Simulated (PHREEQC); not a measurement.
Model water analysis in mg/kgw, 25 °C, pH 6.32, pe 11.4: Na 21.7; K 5.2; Ca 29.1; Mg 0.201; Cl 14.3; S(6) as SO4 65.3; Alkalinity as HCO3 49.8; Si as SiO2 0.49; Ba 2.75.

Cl is adjusted to close the charge balance.
Valence states are taken as typed.

Equilibrium calculation in PHREEQC: ion-association model, phreeqc.dat.

### Question
The ionic strength comes out as 0.00381 mol/kgw. What activity coefficients do Na+, NaSO4-, CaHCO3+, HCO3-, Ba+2 get?

### Answer
Na+ 0.94, NaSO4- 0.94, CaHCO3+ 0.94, HCO3- 0.94, Ba+2 0.77.

No solid was allowed to form. Examples of supersaturated solids here: Barite. Others may be too.
